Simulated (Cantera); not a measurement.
Charge: 1 mol CHF₃, 0.56 mol CH₄, at 1275 K and 7.20 mbar.

Cantera equilibrium calculation (NASA polynomials, part measured and part estimated; ideal gas, pure solids and liquids). Candidate condensed phases: C, C₆H₆, C₇H₈, C₈H₁₈; 95 gas species. Rates play no part.

Base state: HF 0.962, H₂ 0.0385 (mole fractions); condensed: C(graphite).

### Question
What changes in the equilibrium state with this change: CHF₃ replaced by CCl₄?

### Answer
```json
[
 {"species": "HCl", "before": "0", "after": "0.697"},
 {"species": "Cl₂", "before": "0", "after": "0.245"},
 {"species": "Cl", "before": "0", "after": "0.0577"},
 {"species": "HF", "before": "0.962", "after": "0"},
 {"species": "H₂", "before": "0.0385", "after": "7.96e-9"},
 {"species": "C(graphite), mol", "before": "1.56", "after": "1.56"}
]
```
